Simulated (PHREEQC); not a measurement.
A solution holds 0.026 mol/kgw HF, 0.0039 mol/kgw H2SiF6, 0.0077 mol/kgw HBF4 and 0.0057 mol/kgw HNO3, at 25 °C. Closed to the air; pH follows from the charge balance.

All values are PHREEQC results (ion-association model, wateq4f.dat), not measurements.

Task: Give the saturation index SI = log(IAP/K) of Quartz (SiO2), Chalcedony (SiO2), SiO2(a) (SiO2), before anything precipitates. Which could form?

Result: Quartz -3.36; Chalcedony -3.79; SiO2(a) -4.63. All of them are undersaturated. (pH 1.71.)

SiF6-2 is the database's only silicon fluoride. Real BF4- forms and hydrolyses slowly; the run takes it at equilibrium.
